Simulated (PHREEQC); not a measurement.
PHREEQC input (ion-association model, phreeqc.dat):

```
SOLUTION 1
  temp 25
  units mmol/kgw
  pH 7 charge
  S(6) 4.62
  Mn(2) 3.7
  Mg 0.92
END
```

Output (species under 1e-10 mol/kgw left out):

```
Initial solution 1.

-----------------------------Solution composition------------------------------

	Elements           Molality       Moles

	Mg                9.200e-04   9.200e-04
	Mn(2)             3.700e-03   3.700e-03
	S(6)              4.620e-03   4.620e-03

----------------------------Description of solution----------------------------

                                       pH  =   6.653      Charge balance
                                       pe  =   4.000
    Specific Conductance (µS/cm,  25°C)  = 815
                        Density (g/cm³)  =   0.99771
                               Volume (L)  =   1.00297
                        Activity of water  =   1.000
                 Ionic strength (mol/kgw)  =   1.456e-02
                       Mass of water (kg)  =   1.000e+00
                 Total alkalinity (eq/kg)  =   3.429e-17
                       Temperature (°C)  =  25.00
                  Electrical balance (eq)  =  -3.376e-13
 Percent error, 100*(Cat-|An|)/(Cat+|An|)  =  -0.00
                               Iterations  =   4
                                  Total H  = 1.110124e+02
                                  Total O  = 5.552470e+01

----------------------------Distribution of species----------------------------

                                               Log       Log       Log    mole V
   Species          Molality    Activity  Molality  Activity     Gamma  cm³/mol

   H+              2.469e-07   2.224e-07    -6.607    -6.653    -0.045      0.00
   OH-             5.153e-08   4.550e-08    -7.288    -7.342    -0.054     -4.01
   H2O             5.551e+01   9.999e-01     1.744    -0.000     0.000     18.07
Mg            9.200e-04
   Mg+2            6.894e-04   4.358e-04    -3.162    -3.361    -0.199    -21.56
   MgSO4           2.306e-04   2.314e-04    -3.637    -3.636     0.001      5.84
   MgOH+           7.961e-09   7.112e-09    -8.099    -8.148    -0.049     (0)
Mn(2)         3.700e-03
   Mn+2            2.950e-03   1.866e-03    -2.530    -2.729    -0.199    -19.61
   MnSO4           7.493e-04   7.518e-04    -3.125    -3.124     0.001     22.54
   MnOH+           2.427e-07   2.157e-07    -6.615    -6.666    -0.051     (0)
S(6)          4.620e-03
   SO4-2           3.640e-03   2.265e-03    -2.439    -2.645    -0.206     14.85
   MnSO4           7.493e-04   7.518e-04    -3.125    -3.124     0.001     22.54
   MgSO4           2.306e-04   2.314e-04    -3.637    -3.636     0.001      5.84
   HSO4-           5.530e-08   4.898e-08    -7.257    -7.310    -0.053     40.36

------------------------------Saturation indices-------------------------------

  Phase               SI** log IAP   log K(298 K,   1 atm)

  H2(g)           -21.35    -24.46   -3.10  H2
  H2O(g)           -1.50     -0.00    1.50  H2O
  Hausmannite      -7.99     53.04   61.03  Mn3O4
  Manganite        -4.11     21.23   25.34  MnOOH
  O2(g)           -40.58    -43.47   -2.89  O2
  Pyrochroite      -4.62     10.58   15.20  Mn(OH)2
  Pyrolusite       -9.50     31.88   41.38  MnO2:H2O

**For a gas, SI = log10(fugacity). Fugacity = pressure * phi / 1 atm.
  For ideal gases, phi = 1.
```

This is a speciation only: nothing precipitates in the calculation. Species that the database lacks are ignored. Rows of some solids may be left out of the saturation table. The pe isn't typed and stays at its default of 4, so the indices of metals, sulfur and redox gases mean little.
